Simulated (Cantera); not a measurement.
Source: NASA polynomial tables (part measured, part estimated), evaluated in Cantera. Values are per mole of reaction as written; species without (g) are pure solids or liquids, kept so even where they would boil at 1 bar.

Between 300 and 750 K, where is each reaction favourable under standard conditions?
- Li3N + O2(g) ⇌ 3 Li(g) + NO2(g)
- 3 Li + 2 NO(g) ⇌ NO2(g) + Li3N


- Li3N + O2(g) ⇌ 3 Li(g) + NO2(g): ΔG° is 560 kJ at 300 K and 389 kJ at 750 K; it stays positive (K < 1). ΔH° is 666 kJ and ΔS° 369 J/K at 750 K.
- 3 Li + 2 NO(g) ⇌ NO2(g) + Li3N: ΔG° is -251 kJ at 300 K and -149 kJ at 750 K; it stays negative (K > 1). ΔH° is -324 kJ and ΔS° -233 J/K at 750 K.
